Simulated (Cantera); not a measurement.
**Premixed flame**

A freely propagating, adiabatic, planar premixed flame of 4.56 % C₂H₆, 20.7 % O₂, 74.7 % N₂, unburnt at 323 K and 1.00 atm; mixture-averaged transport, grid criteria slope 0.08 and curve 0.16, no radiation.

Model: GRI-Mech 3.0 (53 species, 325 reactions), integrated in Cantera. Burning velocities carry a grid error of a few per cent, more on coarse grids.

```json
[
 {"z (mm)": "-1.26", "T (K)": "323", "u (m/s)": "0.369", "x C₂H₆": "0.0455", "x O₂": "0.207", "x NO₂": "<1e-8", "x CO₂": "2.05e-7", "x HCO": "<1e-8", "x H": "<1e-8"},
 {"z (mm)": "-0.843", "T (K)": "324", "u (m/s)": "0.371", "x C₂H₆": "0.0455", "x O₂": "0.207", "x NO₂": "<1e-8", "x CO₂": "3.36e-6", "x HCO": "<1e-8", "x H": "<1e-8"},
 {"z (mm)": "-0.632", "T (K)": "331", "u (m/s)": "0.380", "x C₂H₆": "0.0454", "x O₂": "0.206", "x NO₂": "<1e-8", "x CO₂": "3.28e-5", "x HCO": "<1e-8", "x H": "<1e-8"},
 {"z (mm)": "-0.422", "T (K)": "391", "u (m/s)": "0.450", "x C₂H₆": "0.0444", "x O₂": "0.201", "x NO₂": "7.04e-8", "x CO₂": "0.000492", "x HCO": "<1e-8", "x H": "<1e-8"},
 {"z (mm)": "-0.211", "T (K)": "778", "u (m/s)": "0.911", "x C₂H₆": "0.0328", "x O₂": "0.167", "x NO₂": "3.49e-7", "x CO₂": "0.00642", "x HCO": "5.79e-8", "x H": "4.45e-6"},
 {"z (mm)": "-0.105", "T (K)": "1174", "u (m/s)": "1.40", "x C₂H₆": "0.0156", "x O₂": "0.130", "x NO₂": "1.39e-7", "x CO₂": "0.0161", "x HCO": "4.40e-6", "x H": "0.000126"},
 {"z (mm)": "0", "T (K)": "1555", "u (m/s)": "1.87", "x C₂H₆": "0.00125", "x O₂": "0.0882", "x NO₂": "1.15e-8", "x CO₂": "0.0319", "x HCO": "3.59e-5", "x H": "0.00138"},
 {"z (mm)": "0.105", "T (K)": "1703", "u (m/s)": "2.04", "x C₂H₆": "3.28e-6", "x O₂": "0.0664", "x NO₂": "<1e-8", "x CO₂": "0.0486", "x HCO": "6.31e-6", "x H": "0.00299"},
 {"z (mm)": "0.211", "T (K)": "1760", "u (m/s)": "2.10", "x C₂H₆": "<1e-8", "x O₂": "0.0588", "x NO₂": "<1e-8", "x CO₂": "0.0603", "x HCO": "2.57e-7", "x H": "0.00343"},
 {"z (mm)": "0.422", "T (K)": "1834", "u (m/s)": "2.18", "x C₂H₆": "<1e-8", "x O₂": "0.0535", "x NO₂": "<1e-8", "x CO₂": "0.0718", "x HCO": "1.44e-8", "x H": "0.00294"},
 {"z (mm)": "0.843", "T (K)": "1914", "u (m/s)": "2.26", "x C₂H₆": "<1e-8", "x O₂": "0.0501", "x NO₂": "<1e-8", "x CO₂": "0.0787", "x HCO": "<1e-8", "x H": "0.00171"},
 {"z (mm)": "1.69", "T (K)": "1982", "u (m/s)": "2.33", "x C₂H₆": "<1e-8", "x O₂": "0.0480", "x NO₂": "<1e-8", "x CO₂": "0.0828", "x HCO": "<1e-8", "x H": "0.000691"},
 {"z (mm)": "3.37", "T (K)": "2027", "u (m/s)": "2.38", "x C₂H₆": "<1e-8", "x O₂": "0.0468", "x NO₂": "1.38e-8", "x CO₂": "0.0858", "x HCO": "<1e-8", "x H": "0.000220"}
]
```
x: mole fraction of selected species; z is measured from the peak of heat release.

| Item | Result |
|---|---|
| laminar burning velocity | 36.9 cm/s |
| thermal thickness | 0.422 mm |
| peak x(HCO) | 3.61e-5 |
| peak x(H) | 0.00343 |
| grid points | 142 |
